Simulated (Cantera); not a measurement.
Charge: 1 mol Ti, 1.6 mol CO, 62 mol N2, equilibrated at 1123 K and 1.33 mbar.

These are equilibrium values from Cantera (NASA tables, ideal gas, pure condensed phases), not measurements of a reactor. Candidate condensed phases: C, Ti, TiC, TiN, TiO, TiO2, Ti2O3, Ti3O5, Ti4O7; 27 gas species. TiN: taken at fixed stoichiometry. Kinetics and transport are ignored.

Base state: N2 0.975, CO 0.0254 (mole fractions); condensed: TiN(s).

Q: What changes in the equilibrium state with this change: temperature from 1123 K to 850 K?

A: 
```csv
species,before,after
N2,0.975,0.998
CO,0.0254,0.00193
"TiN(s), mol",1.00,0.260
"C(graphite), mol",0,1.48
"TiO2(rutile), mol",0,0.740
```

Q: What changes in the equilibrium state with this change: temperature from 1123 K to 823 K?

A: 
| species | before | after |
|---|---|---|
| N2 | 0.975 | 0.999 |
| CO | 0.0254 | 0.000794 |
| TiN(s), mol | 1.00 | 0.225 |
| C(graphite), mol | 0 | 1.55 |
| TiO2(rutile), mol | 0 | 0.775 |

Q: What changes in the equilibrium state with this change: Ti replaced by Pb?

A: 
```csv
species,before,after
N2,0.975,0.960
CO,0.0254,0.0248
Pb,0,0.0155
"TiN(s), mol",1.00,0
```
Further candidate phases: Pb, PbO, PbO2, Pb3O4.
